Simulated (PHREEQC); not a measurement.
**Alkaline etch or developer: an equilibrium model**

Dissolve 0.02 mol/kgw NaOH, 0.0025 mol/kgw (NH4)2SiF6 and 5.7e-05 mol/kgw K3PO4 at 25 °C. Closed to the air; pH follows from the charge balance.

All values are PHREEQC results (ion-association model, phreeqc.dat), not measurements.

**Question.** Give the saturation index SI = log(IAP/K) of Quartz (SiO2), SiO2(a) (SiO2), Chalcedony (SiO2), before anything precipitates. Which could form?

**Answer.** Quartz -0.22; SiO2(a) -1.49; Chalcedony -0.65. All of them are undersaturated. (pH 11.35.)

SiF6-2 is the database's only silicon fluoride.

A positive SI says that a solid can form, not how fast.
